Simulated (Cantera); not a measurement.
Feed: 1 mol SiC, 0.15 mol CO₂, 4.6 mol N₂, equilibrated at 0.00133 bar.

Equilibrium computed with Cantera from the NASA thermochemical tables; the gas is ideal and each condensed phase is pure. Candidate condensed phases: C, Si, SiC, SiO₂, Si₂N₂O, Si₃N₄; 34 gas species. N₂ is the only nitrogen source here; it is nearly inert below about 1500 K, so the nitride shown seldom forms there in practice. Mutual solubility and eutectic melting of coexisting phases are not modelled. Kinetics and transport are ignored.

log p: log10 of the partial pressure in bar; n: condensed amount in mol.

```tsv
T (K)	log p N₂	log p CO	log p SiO	log p Si	log p CO₂	n C(graphite)	n Si₂N₂O(s)	n Si₃N₄(s)	n SiC(s)
1125	-2.88	-8.82	-13.29	<-14	<-14	1.15	0.300	0.133	0
1175	-2.88	-8.17	-12.14	<-14	<-14	1.15	0.300	0.133	0
1225	-2.88	-7.57	-11.08	-14.35	<-14	1.15	0.300	0.133	0
1275	-2.88	[?]	[?]	[?]	<-14	0.749	0.300	0	0.401
1325	-2.88	[?]	[?]	[?]	[?]	0.733	0.294	0	0.411
1375	-2.88	-4.79	-7.75	-11.76	-12.24	0.590	0.247	0	0.507
1425	-2.90	-4.16	-6.82	-10.97	-11.10	0	0.0496	0	0.900
```

Problem. What belongs in the gaps?

Solution. 
- 1325, log p CO: -5.76
- 1325, log p SiO: -8.83
- 1325, log p Si: -12.50
- 1325, log p CO₂: -13.94
- 1275, log p CO: -6.81
- 1275, log p SiO: -10.00
- 1275, log p Si: -13.30
